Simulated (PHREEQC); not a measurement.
## Metal-bearing waste water (model solution)

A solution holds 0.054 mol/kgw FeCl3, 0.087 mol/kgw NiCl2, 0.00055 mol/kgw NaH2PO4 and 0.002 mol/kgw NaCl, at 30 °C. Closed to the air; pH follows from the charge balance.

Computed with PHREEQC (ion-association model, wateq4f.dat).

Question: Give the saturation index SI = log(IAP/K) of Goethite (FeOOH), Hematite (Fe2O3), Fe(OH)3(a) (Fe(OH)3), before anything precipitates. Which could form?

Answer: Goethite +4.32; Hematite +10.68; Fe(OH)3(a) -1.75. Supersaturated: Goethite, Hematite. (pH 2.06.)

H3PO4, which wateq4f.dat lacks, is added to it with the constant of phreeqc.dat. The database has no phosphate complexes of Ni.

A positive SI says that a solid can form, not how fast.
